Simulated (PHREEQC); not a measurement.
PHREEQC input (ion-association model, wateq4f.dat):

```
SOLUTION_SPECIES
  PO4-3 + 3H+ = H3PO4  # constants of phreeqc.dat
    -log_k 21.721
    -delta_h -10.1 kJ
SOLUTION 1
  temp 25
  units mol/kgw
  pH 7 charge
  As(3) 0.02
  P 0.089
  Cl 0.0003
  Ca 0.00015
END
```

Output (species under 1e-10 mol/kgw left out):

```
Initial solution 1.

-----------------------------Solution composition------------------------------

	Elements           Molality       Moles

	As(3)             2.000e-02   2.000e-02
	Ca                1.500e-04   1.500e-04
	Cl                3.000e-04   3.000e-04
	P                 8.900e-02   8.900e-02

----------------------------Description of solution----------------------------

                                       pH  =   1.675      Charge balance
                                       pe  =   4.000
                        Activity of water  =   0.998
                 Ionic strength (mol/kgw)  =   2.459e-02
                       Mass of water (kg)  =   1.000e+00
                 Total alkalinity (eq/kg)  =  -8.900e-02
                       Temperature (°C)  =  25.00
                  Electrical balance (eq)  =  -2.578e-12
 Percent error, 100*(Cat-|An|)/(Cat+|An|)  =  -0.00
                               Iterations  =  11
                                  Total H  = 1.113394e+02
                                  Total O  = 5.592222e+01

----------------------------Distribution of species----------------------------

                                               Log       Log       Log    mole V
   Species          Molality    Activity  Molality  Activity     Gamma  cm³/mol

   H+              2.397e-02   2.114e-02    -1.620    -1.675    -0.055      0.00
   H2O             5.551e+01   9.977e-01     1.744    -0.001     0.000     18.07
As(3)         2.000e-02
   H3AsO3          1.976e-02   1.987e-02    -1.704    -1.702     0.002     (0)
   H4AsO3+         2.419e-04   2.081e-04    -3.616    -3.682    -0.065     (0)
   H2AsO3-         7.735e-10   6.654e-10    -9.112    -9.177    -0.065     (0)
Ca            1.500e-04
   Ca+2            1.113e-04   6.255e-05    -3.953    -4.204    -0.250     (0)
   CaH2PO4+        3.869e-05   3.350e-05    -4.412    -4.475    -0.063     (0)
   CaHPO4          2.096e-09   2.108e-09    -8.679    -8.676     0.002     (0)
Cl            3.000e-04
   Cl-             3.000e-04   2.569e-04    -3.523    -3.590    -0.067     (0)
P             8.900e-02
   H3PO4           6.478e-02   6.515e-02    -1.189    -1.186     0.002     (0)
   H2PO4-          2.418e-02   2.093e-02    -1.617    -1.679    -0.063     (0)
   CaH2PO4+        3.869e-05   3.350e-05    -4.412    -4.475    -0.063     (0)
   HPO4-2          1.104e-07   6.148e-08    -6.957    -7.211    -0.254     (0)
   CaHPO4          2.096e-09   2.108e-09    -8.679    -8.676     0.002     (0)

------------------------------Saturation indices-------------------------------

  Phase               SI** log IAP   log K(298 K,   1 atm)

  Arsenolite       -2.02     -3.40   -1.38  As2O3
  As_native        -6.19    -18.72  -12.53  As
  Claudetite       -2.06     -3.40   -1.34  As2O3
  H2(g)           -11.35    -14.50   -3.15  H2
  H2O(g)           -1.51     -0.00    1.51  H2O
  Hydroxyapatite  -32.53    -35.95   -3.42  Ca5(PO4)3OH
  O2(g)           -60.49    -63.38   -2.89  O2
  Portlandite     -23.66     -0.86   22.80  Ca(OH)2

**For a gas, SI = log10(fugacity). Fugacity = pressure * phi / 1 atm.
  For ideal gases, phi = 1.
```

Precipitation was switched off in this run. H3PO4, which wateq4f.dat lacks, is added to it with the constant of phreeqc.dat. Rows of some solids may be left out of the saturation table. The pe isn't typed and stays at its default of 4, so the indices of metals, sulfur and redox gases mean little.
